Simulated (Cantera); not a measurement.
A Cantera script and what it prints.

```python
import numpy as np
import cantera as ct

gas_names = """
    C CF CF2 CF3 CF4 CH CHF3 CH2 CH2F2 CH3 CH3F CH4 C2 C2F2 C2F4 C2H C2HF C2H2,acetylene C2H2,vinylidene
    C2H3,vinyl C2H4 C2H5 C2H6 C3 C3H3,propargyl C3H4,allene C3H4,propyne C3H4,cyclo- C3H5,allyl
    C3H6,propylene C3H6,cyclo- C3H7,n-propyl C3H7,i-propyl C3H8 C4 C4H2 C4H4,1,3-cyclo- C4H6,butadiene
    C4H6,2-butyne C4H6,cyclo- C4H8,1-butene C4H8,cis2-buten C4H8,tr2-butene C4H8,isobutene C4H8,cyclo-
    C4H9,n-butyl C4H9,i-butyl C4H9,s-butyl C4H9,t-butyl C4H10,isobutane C4H10,n-butane C5 C5H6,1,3cyclo-
    C5H8,cyclo- C5H10,1-pentene C5H10,cyclo- C5H11,pentyl C5H11,t-pentyl C5H12,n-pentane C5H12,i-pentane
    CH3C(CH3)2CH3 C6H2 C6H5,phenyl C6H6 C6H10,cyclo- C6H12,1-hexene C6H12,cyclo- C6H13,n-hexyl
    C7H7,benzyl C7H8 C7H14,1-heptene C7H15,n-heptyl C7H16,n-heptane C8H8,styrene C8H10,ethylbenz
    C8H16,1-octene C8H17,n-octyl C8H18,isooctane C8H18,n-octane C9H19,n-nonyl C10H8,naphthale
    C10H21,n-decyl C12H9,o-bipheny C12H10,bipheny F F2 H HF H2 H2F2 H3F3 H4F4 H5F5 H6F6 H7F7 Si SiC SiC2
    SiC4H12 SiF SiF2 SiF3 SiF4 SiH SiHF3 SiH2 SiH2F2 SiH3 SiH3F SiH4 Si2 Si2C Si3
""".split()
cond_names = """
    C(gr) C6H6(L) C7H8(L) C8H18(L),n-octa Si(cr) Si(L) SiC(b)
""".split()


def load(file, names, dense=False):
    # The tables refer to 1 bar. Condensed volumes are neglected.
    table = {s.name: s for s in ct.Species.list_from_file(file)}
    out = []
    for n in names:
        d = dict(table[n].input_data)
        d["thermo"] = dict(d["thermo"], **{"reference-pressure": 1e5})
        if dense:
            d["equation-of-state"] = {"model": "constant-volume", "density": "1e6 g/cm^3"}
        out.append(ct.Species.from_dict(d))
    return out


gas = ct.Solution(thermo="ideal-gas", species=load("nasa_gas.yaml", gas_names))
cond = {s.name: ct.Solution(thermo="fixed-stoichiometry", species=[s], name=s.name)
        for s in load("nasa_condensed.yaml", cond_names, dense=True)}
atoms = {
    'CH2F2': {'C': 1, 'H': 2, 'F': 2},
    'Si': {'Si': 1},
    'H2': {'H': 2},
}
top_T = {'C(gr)': 4500, 'SiC(b)': 3050}  # K; cautious upper limits of use, not melting points


def equilibrate(T, P, feed):
    n = {}
    for name, mol in feed.items():
        for a, k in atoms[name].items():
            n[a] = n.get(a, 0.0) + k * mol
    gas.TPX = T, P, n
    mass = sum(n.values()) * gas.mean_molecular_weight
    gas.equilibrate("TP")
    valid = [c for c in cond.values() if c.min_temp <= T <= top_T.get(c.name, c.max_temp)]
    mix = ct.Mixture([(gas, mass / gas.mean_molecular_weight)] + [(c, 0.0) for c in valid])
    mix.T, mix.P = T, P
    mix.equilibrate("TP", solver="vcs", rtol=1e-11, max_steps=5000)
    return mix


results = []
P = 11000  # Pa
for T in [2523, 2573, 2623, 2673, 2723, 2773, 2823, 2873, 2923, 2973, 3023, 3073, 3123]:
    for m in [0.17, 0.24, 0.36, 0.52, 0.75, 1.1, 1.6, 2.3, 3.4, 4.9, 7.1, 10]:
        feed = {'CH2F2': 1, 'Si': 0.034, 'H2': m}  # mol
        mix = equilibrate(T, P, feed)
        results.append((T, P, feed, dict(zip(mix.species_names, mix.species_moles))))

for T, P, feed, n in results:
    print(f"{T:7g} {feed['H2']:10.4g}  " + (" + ".join(c for c in cond_names if n.get(c, 0) > 1e-12) or "gas only"))
```

Result:

```
   2523       0.17  C(gr)
   2523       0.24  C(gr)
   2523       0.36  C(gr)
   2523       0.52  C(gr)
   2523       0.75  C(gr)
   2523        1.1  C(gr)
   2523        1.6  C(gr)
   2523        2.3  C(gr)
   2523        3.4  C(gr)
   2523        4.9  C(gr)
   2523        7.1  C(gr)
   2523         10  C(gr)
   2573       0.17  C(gr)
   2573       0.24  C(gr)
   2573       0.36  C(gr)
   2573       0.52  C(gr)
   2573       0.75  C(gr)
   2573        1.1  C(gr)
   2573        1.6  C(gr)
   2573        2.3  C(gr)
   2573        3.4  C(gr)
   2573        4.9  C(gr)
   2573        7.1  C(gr)
   2573         10  C(gr)
   2623       0.17  C(gr)
   2623       0.24  C(gr)
   2623       0.36  C(gr)
   2623       0.52  C(gr)
   2623       0.75  C(gr)
   2623        1.1  C(gr)
   2623        1.6  C(gr)
   2623        2.3  C(gr)
   2623        3.4  C(gr)
   2623        4.9  C(gr)
   2623        7.1  C(gr)
   2623         10  C(gr)
   2673       0.17  C(gr)
   2673       0.24  C(gr)
   2673       0.36  C(gr)
   2673       0.52  C(gr)
   2673       0.75  C(gr)
   2673        1.1  C(gr)
   2673        1.6  C(gr)
   2673        2.3  C(gr)
   2673        3.4  C(gr)
   2673        4.9  C(gr)
   2673        7.1  C(gr)
   2673         10  C(gr)
   2723       0.17  C(gr)
   2723       0.24  C(gr)
   2723       0.36  C(gr)
   2723       0.52  C(gr)
   2723       0.75  C(gr)
   2723        1.1  C(gr)
   2723        1.6  C(gr)
   2723        2.3  C(gr)
   2723        3.4  C(gr)
   2723        4.9  C(gr)
   2723        7.1  C(gr)
   2723         10  C(gr)
   2773       0.17  C(gr)
   2773       0.24  C(gr)
   2773       0.36  C(gr)
   2773       0.52  C(gr)
   2773       0.75  C(gr)
   2773        1.1  C(gr)
   2773        1.6  C(gr)
   2773        2.3  C(gr)
   2773        3.4  C(gr)
   2773        4.9  C(gr)
   2773        7.1  C(gr)
   2773         10  C(gr)
   2823       0.17  C(gr)
   2823       0.24  C(gr)
   2823       0.36  C(gr)
   2823       0.52  C(gr)
   2823       0.75  C(gr)
   2823        1.1  C(gr)
   2823        1.6  C(gr)
   2823        2.3  C(gr)
   2823        3.4  C(gr)
   2823        4.9  C(gr)
   2823        7.1  C(gr)
   2823         10  C(gr)
   2873       0.17  C(gr)
   2873       0.24  C(gr)
   2873       0.36  C(gr)
   2873       0.52  C(gr)
   2873       0.75  C(gr)
   2873        1.1  C(gr)
   2873        1.6  C(gr)
   2873        2.3  C(gr)
   2873        3.4  C(gr)
   2873        4.9  C(gr)
   2873        7.1  C(gr)
   2873         10  C(gr)
   2923       0.17  C(gr)
   2923       0.24  C(gr)
   2923       0.36  C(gr)
   2923       0.52  C(gr)
   2923       0.75  C(gr)
   2923        1.1  C(gr)
   2923        1.6  C(gr)
   2923        2.3  C(gr)
   2923        3.4  C(gr)
   2923        4.9  C(gr)
   2923        7.1  C(gr)
   2923         10  C(gr)
   2973       0.17  C(gr)
   2973       0.24  C(gr)
   2973       0.36  C(gr)
   2973       0.52  C(gr)
   2973       0.75  C(gr)
   2973        1.1  C(gr)
   2973        1.6  C(gr)
   2973        2.3  C(gr)
   2973        3.4  C(gr)
   2973        4.9  C(gr)
   2973        7.1  C(gr)
   2973         10  gas only
   3023       0.17  C(gr)
   3023       0.24  C(gr)
   3023       0.36  C(gr)
   3023       0.52  C(gr)
   3023       0.75  C(gr)
   3023        1.1  C(gr)
   3023        1.6  C(gr)
   3023        2.3  C(gr)
   3023        3.4  C(gr)
   3023        4.9  C(gr)
   3023        7.1  C(gr)
   3023         10  gas only
   3073       0.17  C(gr)
   3073       0.24  C(gr)
   3073       0.36  C(gr)
   3073       0.52  C(gr)
   3073       0.75  C(gr)
   3073        1.1  C(gr)
   3073        1.6  C(gr)
   3073        2.3  C(gr)
   3073        3.4  C(gr)
   3073        4.9  C(gr)
   3073        7.1  gas only
   3073         10  gas only
   3123       0.17  C(gr)
   3123       0.24  C(gr)
   3123       0.36  C(gr)
   3123       0.52  C(gr)
   3123       0.75  C(gr)
   3123        1.1  C(gr)
   3123        1.6  C(gr)
   3123        2.3  C(gr)
   3123        3.4  C(gr)
   3123        4.9  gas only
   3123        7.1  gas only
   3123         10  gas only
```

Method: chemical equilibrium by Gibbs-energy minimisation in Cantera with the NASA 1993 tables (ideal gas, pure condensed phases). The tables' values for SiF2, SiF3 are old estimates.
